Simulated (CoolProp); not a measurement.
A single-stage vapour-compression cycle with the fluid: evaporating at 289.15 K (dew point), condensing at 311.15 K (bubble point), superheat 2 K, subcooling 8 K, compressor efficiency 0.65, no pressure losses. The same conditions are run with several fluids, on thermodynamics alone (safety and materials aside).

Values from CoolProp's reference Helmholtz-energy equation of state of each fluid (1-butene: Lemmon 2005; R1234yf: Lemmon 2022; R245ca: Zhou 2016; R236EA: Rui 2013; R152A: Outcalt 1996; R124: de Vries 1995).

| fluid | cooling COP | pressure ratio | discharge temperature (K) | refrigerating effect (kJ/kg) | volumetric capacity (kJ/m³) |
|---|---|---|---|---|---|
| 1-butene | 8.24 | 1.93 | 321.3 | 341 | 1900 |
| R1234yf | 7.96 | 1.84 | 316.7 | 135 | 3890 |
| R245ca | 8.31 | (withheld) | 318.5 | 192 | 764 |
| R236EA | 8.22 | 2.13 | 314.8 | 145 | 1430 |
| R152A | 8.12 | 1.90 | (withheld) | 267 | 3720 |
| R124 | 8.16 | 1.96 | 318.5 | 137 | (withheld) |

Task: Complete the blanks.

Result: 
- R245ca, pressure ratio: 2.31
- R152A, discharge temperature (K): 328.1
- R124, volumetric capacity (kJ/m³): 2430
